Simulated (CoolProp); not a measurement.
A single-stage vapour-compression cycle with the fluid: evaporating at 208.15 K (dew point), condensing at 244.15 K (bubble point), superheat 8 K, subcooling 0 K, compressor efficiency 0.7, no pressure losses. The same conditions are run with several fluids, on thermodynamics alone (safety and materials aside).

Computed with CoolProp (reference Helmholtz-energy equation of state of each fluid (chlorine: Thol 2021; CH3F (R41): Lemmon 2006; R1234yf: Lemmon 2022; carbonyl sulfide: Lemmon 2006; CHF3 (R23): Penoncello 2003; R115: Lemmon 2016)).

Q: Rank chlorine, CH3F (R41), R1234yf, carbonyl sulfide, CHF3 (R23), R115 by cooling COP, highest first.

A: R1234yf (3.51), R115 (3.45), carbonyl sulfide (3.42), chlorine (3.31), CH3F (R41) (3.29), CHF3 (R23) (3.26)

```json
[
 {"fluid": "chlorine", "pressure ratio": "6.13", "discharge temperature (K)": "389.7", "refrigerating effect (kJ/kg)": "274", "volumetric capacity (kJ/m³)": "222"},
 {"fluid": "CH3F (R41)", "pressure ratio": "4.23", "discharge temperature (K)": "331.4", "refrigerating effect (kJ/kg)": "400", "volumetric capacity (kJ/m³)": "1610"},
 {"fluid": "R1234yf", "pressure ratio": "6.69", "discharge temperature (K)": "276.7", "refrigerating effect (kJ/kg)": "162", "volumetric capacity (kJ/m³)": "160"},
 {"fluid": "carbonyl sulfide", "pressure ratio": "5.10", "discharge temperature (K)": "340.2", "refrigerating effect (kJ/kg)": "281", "volumetric capacity (kJ/m³)": "459"},
 {"fluid": "CHF3 (R23)", "pressure ratio": "4.21", "discharge temperature (K)": "304.1", "refrigerating effect (kJ/kg)": "182", "volumetric capacity (kJ/m³)": "1880"},
 {"fluid": "R115", "pressure ratio": "5.79", "discharge temperature (K)": "266.9", "refrigerating effect (kJ/kg)": "106", "volumetric capacity (kJ/m³)": "250"}
]
```
